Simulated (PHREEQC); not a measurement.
Model water analysis in mg/L, 90 °C, pH 2, pe 12.4:

| constituent | mg/L |
|---|---|
| Na | 259 |
| K | 123 |
| Ca | 265 |
| Mg | 136 |
| Cl | 490 |
| S(6) as SO4 | 2140 |
| N(5) as NO3 | 1.25 |

Na is adjusted to close the charge balance.
Valence states are taken as typed.

Computed with PHREEQC (ion-association model, wateq4f.dat).

Problem. Give the saturation index SI = log(IAP/K) of Gypsum (CaSO4:2H2O), Epsomite (MgSO4:7H2O), before anything precipitates. Which could form?

Solution. Gypsum -0.59; Epsomite -3.80. All of them are undersaturated. (pH 2.00.)

Away from 25 °C the constants follow the database's enthalpies or fits; those with neither stay at their 25 °C values.

A positive SI says that a solid can form, not how fast.
